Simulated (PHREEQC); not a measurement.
Consider water at 25 °C with 0.00085 mol HF, 0.00105 mol (CH3)4NF, 0.00095 mol H2SiF6 and 0.0065 mol H3PO4 per kg of water. Closed to the air; pH follows from the charge balance.

Computed with PHREEQC (ion-association model, wateq4f.dat).

The ionic strength comes out as 0.00668 mol/kgw. What activity coefficients do H+, F-, H2PO4-, SiF6-2, HF2- get?

H+ 0.92, F- 0.92, H2PO4- 0.92, SiF6-2 0.71, HF2- 0.92.

Precipitation was switched off in this run. The solution is supersaturated, for example in Quartz (slow to form), so a real one may precipitate; this is no full list. (CH3)4N+ isn't in the database: it is added as a free cation with an ion size of 4 Å. H3PO4, which wateq4f.dat lacks, is added to it with the constant of phreeqc.dat. SiF6-2 is the database's only silicon fluoride.
